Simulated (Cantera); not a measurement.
Charge: 1 mol CHF3, 0.015 mol F2, 9.9 mol H2, held at 0.133 bar.

Equilibrium computed with Cantera from the NASA thermochemical tables; the gas is ideal and each condensed phase is pure. Candidate condensed phases: C, C6H6, C7H8, C8H18; 95 gas species. The numbers say what is thermodynamically allowed, not how fast it happens. All values below are at 2577 °C.

Base state: H2 0.550, HF 0.228, H 0.198, C2H2 (acetylene) 0.0216, C2H 0.00106, C3 0.000433, F 0.000382, C4H2 0.000354 (mole fractions); condensed: C(graphite).

Question: What changes in the equilibrium state with this change: CHF3 replaced by CCl4?

Answer: 
```
species            before     after
----------------  -------  --------
H2                  0.550     0.495
HCl                     0     0.233
H                   0.198     0.187
HF                  0.228   0.00220
Cl                      0    0.0606
C2H2 (acetylene)   0.0216    0.0195
C2HCl                   0  0.000172
CF                3.18e-5   3.22e-7
C(graphite), mol    0.358     0.397
```
